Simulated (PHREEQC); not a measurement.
NaOH is added in steps, without added water, to 1 kg of water holding 0.0025 mol/kgw HF, 0.00063 mol/kgw NaF, 0.0024 mol/kgw (NH4)2SiF6 and 0.0023 mol/kgw H2SO4, at 60 °C. Oxygen is held at 0.21 atm. No CO2 enters from the air. Solids allowed: SiO2(a), Mirabilite. Others were left out.

Base run: PHREEQC, ion-association model, wateq4f.dat. Each further column changes one thing. The table gives pH.

```csv
NaOH added (mol),base,temperature from 60 to 30 °C,HF from 0.0025 to 0.0125 mol/kgw,no solid may form
0,2.59,2.46,2.42,2.59
0.003,2.96,2.82,2.66,2.96
0.007,3.64,3.67,3.07,3.64
0.01,4.09,4.25,3.40,4.09
0.014,4.58,4.78,3.89,4.58
0.017,7.16,7.93,4.26,7.16
0.021,8.85,9.51,4.63,8.85
0.024,9.86,10.54,4.90,9.86
```

At this temperature some constants are extrapolated from 25 °C, and those without enthalpy data are left unchanged. SiF6-2 is the database's only silicon fluoride.
